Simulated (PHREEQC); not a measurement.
PHREEQC input (ion-association model, wateq4f.dat):

```
SOLUTION_SPECIES
  PO4-3 + 3H+ = H3PO4  # constants of phreeqc.dat
    -log_k 21.721
    -delta_h -10.1 kJ
SOLUTION 1
  temp 25
  units mol/kgw
  pH 7 charge
  F 0.0298
  Si 0.0023
  P 0.023
END
```

Output (species under 1e-08 mol/kgw left out):

```
Initial solution 1.

-----------------------------Solution composition------------------------------

	Elements           Molality       Moles

	F                 2.980e-02   2.980e-02
	P                 2.300e-02   2.300e-02
	Si                2.300e-03   2.300e-03

----------------------------Description of solution----------------------------

                                       pH  =   1.896      Charge balance
                                       pe  =   4.000
                        Activity of water  =   0.999
                 Ionic strength (mol/kgw)  =   1.647e-02
                       Mass of water (kg)  =   1.000e+00
                 Total alkalinity (eq/kg)  =  -5.280e-02
                       Temperature (°C)  =  25.00
                  Electrical balance (eq)  =  -1.013e-14
 Percent error, 100*(Cat-|An|)/(Cat+|An|)  =  -0.00
                               Iterations  =   9
                                  Total H  = 1.111020e+02
                                  Total O  = 5.559822e+01

----------------------------Distribution of species----------------------------

                                               Log       Log       Log    mole V
   Species          Molality    Activity  Molality  Activity     Gamma  cm³/mol

   H+              1.417e-02   1.271e-02    -1.849    -1.896    -0.047      0.00
   H2O             5.551e+01   9.991e-01     1.744    -0.000     0.000     18.07
F             2.980e-02
   HF              1.404e-02   1.409e-02    -1.853    -1.851     0.002     (0)
   SiF6-2          2.300e-03   1.398e-03    -2.638    -2.855    -0.216     (0)
   F-              8.432e-04   7.394e-04    -3.074    -3.131    -0.057     (0)
   H2F2            5.154e-04   5.173e-04    -3.288    -3.286     0.002     (0)
   HF2-            4.558e-05   3.997e-05    -4.341    -4.398    -0.057     (0)
P             2.300e-02
   H3PO4           1.432e-02   1.437e-02    -1.844    -1.843     0.002     (0)
   H2PO4-          8.685e-03   7.681e-03    -2.061    -2.115    -0.053     (0)
   HPO4-2          6.176e-08   3.753e-08    -7.209    -7.426    -0.216     (0)
Si            2.300e-03
   SiF6-2          2.300e-03   1.398e-03    -2.638    -2.855    -0.216     (0)
   H4SiO4          2.152e-07   2.160e-07    -6.667    -6.665     0.002     (0)

------------------------------Saturation indices-------------------------------

  Phase               SI** log IAP   log K(298 K,   1 atm)

  Chalcedony       -3.11     -6.66   -3.55  SiO2
  Cristobalite     -3.08     -6.66   -3.59  SiO2
  H2(g)           -11.79    -14.94   -3.15  H2
  H2O(g)           -1.51     -0.00    1.51  H2O
  O2(g)           -59.60    -62.50   -2.89  O2
  Quartz           -2.68     -6.66   -3.98  SiO2
  Silicagel        -3.65     -6.66   -3.02  SiO2
  SiO2(a)          -3.95     -6.66   -2.71  SiO2

**For a gas, SI = log10(fugacity). Fugacity = pressure * phi / 1 atm.
  For ideal gases, phi = 1.
```

No solid was allowed to form. H3PO4, which wateq4f.dat lacks, is added to it with the constant of phreeqc.dat. SiF6-2 is the database's only silicon fluoride. Rows of some solids may be left out of the saturation table. The pe isn't typed and stays at its default of 4, so the indices of metals, sulfur and redox gases mean little.
